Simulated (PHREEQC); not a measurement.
PHREEQC input (ion-association model, wateq4f.dat):

```
SOLUTION 1
  temp 20
  units mol/kgw
  pH 7 charge
  S(6) 0.00329
  Cl 0.174032
  Ca 0.087
  Na 0.00058
END
```

Output:

```
Initial solution 1.

-----------------------------Solution composition------------------------------

	Elements           Molality       Moles

	Ca                8.700e-02   8.700e-02
	Cl                1.740e-01   1.740e-01
	Na                5.800e-04   5.800e-04
	S(6)              3.290e-03   3.290e-03

----------------------------Description of solution----------------------------

                                       pH  =   2.342      Charge balance
                                       pe  =   4.000
                        Activity of water  =   0.995
                 Ionic strength (mol/kgw)  =   2.636e-01
                       Mass of water (kg)  =   1.000e+00
                 Total alkalinity (eq/kg)  =  -6.032e-03
                       Temperature (°C)  =  20.00
                  Electrical balance (eq)  =   2.025e-12
 Percent error, 100*(Cat-|An|)/(Cat+|An|)  =   0.00
                               Iterations  =   9
                                  Total H  = 1.110185e+02
                                  Total O  = 5.551938e+01

----------------------------Distribution of species----------------------------

                                               Log       Log       Log    mole V
   Species          Molality    Activity  Molality  Activity     Gamma  cm³/mol

   H+              5.770e-03   4.548e-03    -2.239    -2.342    -0.103      0.00
   OH-             2.165e-12   1.486e-12   -11.665   -11.828    -0.163     (0)
   H2O             5.551e+01   9.954e-01     1.744    -0.002     0.000     18.05
Ca            8.700e-02
   Ca+2            8.527e-02   2.572e-02    -1.069    -1.590    -0.521     (0)
   CaSO4           1.667e-03   1.771e-03    -2.778    -2.752     0.026     (0)
   CaHSO4+         6.022e-05   4.448e-05    -4.220    -4.352    -0.132     (0)
   CaOH+           1.258e-12   9.340e-13   -11.900   -12.030    -0.129     (0)
Cl            1.740e-01
   Cl-             1.740e-01   1.205e-01    -0.759    -0.919    -0.159     (0)
H(0)          2.900e-16
   H2              1.450e-16   1.541e-16   -15.839   -15.812     0.026     (0)
Na            5.800e-04
   Na+             5.790e-04   4.239e-04    -3.237    -3.373    -0.135     (0)
   NaSO4-          1.019e-06   7.447e-07    -5.992    -6.128    -0.136     (0)
O(0)          0.000e+00
   O2              0.000e+00   0.000e+00   -62.427   -62.401     0.026     (0)
S(6)          3.290e-03
   CaSO4           1.667e-03   1.771e-03    -2.778    -2.752     0.026     (0)
   SO4-2           1.360e-03   3.620e-04    -2.867    -3.441    -0.575     (0)
   HSO4-           2.022e-04   1.439e-04    -3.694    -3.842    -0.148     (0)
   CaHSO4+         6.022e-05   4.448e-05    -4.220    -4.352    -0.132     (0)
   NaSO4-          1.019e-06   7.447e-07    -5.992    -6.128    -0.136     (0)

------------------------------Saturation indices-------------------------------

  Phase               SI** log IAP   log K(293 K,   1 atm)

  Gypsum           -0.45     -5.04   -4.58  CaSO4:2H2O
  H2(g)           -12.68    -15.81   -3.13  H2
  H2O(g)           -1.64     -0.00    1.64  H2O
  Halite           -5.86     -4.29    1.57  NaCl
  Mirabilite       -8.86    -10.21   -1.35  Na2SO4:10H2O
  O2(g)           -59.55    -62.40   -2.85  O2
  Portlandite     -20.10      3.09   23.19  Ca(OH)2
  Thenardite      -10.01    -10.19   -0.17  Na2SO4

**For a gas, SI = log10(fugacity). Fugacity = pressure * phi / 1 atm.
  For ideal gases, phi = 1.
```

This is a speciation only: nothing precipitates in the calculation. Rows of some solids may be left out of the saturation table. The pe isn't typed and stays at its default of 4, so the indices of metals, sulfur and redox gases mean little.
